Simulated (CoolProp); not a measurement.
A single-stage vapour-compression cycle with the fluid: evaporating at 249.15 K (dew point), condensing at 292.15 K (bubble point), superheat 8 K, subcooling 8 K, compressor efficiency 0.85, no pressure losses. The same conditions are run with several fluids, on thermodynamics alone (safety and materials aside).

Computed with CoolProp (reference Helmholtz-energy equation of state of each fluid (R507A: Lemmon 2003; R1234yf: Lemmon 2022; R143a: Lemmon and Jacobsen 2000; chloromethane (R40): Thol 2014; sulfur hexafluoride: Guder 2009; vinyl chloride: Thol 2022)). Blends and air are pseudo-pure fits.

```tsv
fluid	cooling COP	pressure ratio	discharge temperature (K)	refrigerating effect (kJ/kg)	volumetric capacity (kJ/m³)
R507A	4.16	4.04	309.9	141	1910
R1234yf	4.28	(withheld)	303.3	140	1000
R143a	4.20	3.96	313.0	165	(withheld)
chloromethane (R40)	4.28	4.77	368.1	(withheld)	935
sulfur hexafluoride	(withheld)	(withheld)	302.5	(withheld)	3250
vinyl chloride	(withheld)	5.01	344.7	318	(withheld)
```

Task: Fill in the missing entries.

Result: 
- R1234yf, pressure ratio: 4.49
- R143a, volumetric capacity (kJ/m³): 1920
- chloromethane (R40), refrigerating effect (kJ/kg): 379
- sulfur hexafluoride, cooling COP: 3.80
- sulfur hexafluoride, pressure ratio: 3.39
- sulfur hexafluoride, refrigerating effect (kJ/kg): 69.0
- vinyl chloride, cooling COP: 4.40
- vinyl chloride, volumetric capacity (kJ/m³): 621
